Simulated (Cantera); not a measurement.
Cantera with NASA thermochemical tables; ideal gases at 1 bar, condensed phases pure. Values are per mole of reaction as written; species without (g) are pure solids or liquids, kept so even where they would boil at 1 bar.

Between 300 and 548 K, where is each reaction favourable under standard conditions?
- 3 O2(g) + 8 TiOCl2(g) = 2 Ti4O7 + 8 Cl2(g)
- 2 TiCl4 + 2 Cl(g) + Ti3O5 = 5 TiOCl2(g)
- 3 TiO2 + 3 Cl2(g) = 3 TiCl2 + 2 O3(g)


- 3 O2(g) + 8 TiOCl2(g) = 2 Ti4O7 + 8 Cl2(g): ΔG° is -2144 kJ at 300 K and -1900 kJ at 548 K; it stays negative (K > 1). ΔH° is -2428 kJ and ΔS° -962 J/K at 548 K.
- 2 TiCl4 + 2 Cl(g) + Ti3O5 = 5 TiOCl2(g): ΔG° is 905 kJ at 300 K and 760 kJ at 548 K; it stays positive (K < 1). ΔH° is 1050 kJ and ΔS° 528 J/K at 548 K.
- 3 TiO2 + 3 Cl2(g) = 3 TiCl2 + 2 O3(g): ΔG° is 1595 kJ at 300 K and 1614 kJ at 548 K; it stays positive (K < 1). ΔH° is 1575 kJ and ΔS° -71 J/K at 548 K.
